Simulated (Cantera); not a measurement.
Source: NASA polynomial tables (part measured, part estimated), evaluated in Cantera. Values are per mole of reaction as written; species without (g) are pure solids or liquids, kept so even where they would boil at 1 bar. NbO: taken at fixed stoichiometry.

Q: Between 475 and 925 K, where is each reaction favourable under standard conditions?
- H(g) + NbO2 = OH(g) + NbO

A: 
- H(g) + NbO2 = OH(g) + NbO: ΔG° is 168 kJ at 475 K and 146 kJ at 925 K; it stays positive (K < 1). ΔH° is 187 kJ and ΔS° 44 J/K at 925 K.
